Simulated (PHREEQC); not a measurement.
Consider water at 25 °C with 1.4 mol/kgw LiCl and 1 mol/kgw MgSO4. Closed to the air; pH follows from the charge balance.

All values are PHREEQC results (Pitzer model, pitzer.dat), not measurements.

Q: Give the saturation index SI = log(IAP/K) of Kieserite (MgSO4:H2O), Hexahydrite (MgSO4:6H2O), before anything precipitates. Which could form?

A: Kieserite -2.02; Hexahydrite -0.91. All of them are undersaturated.
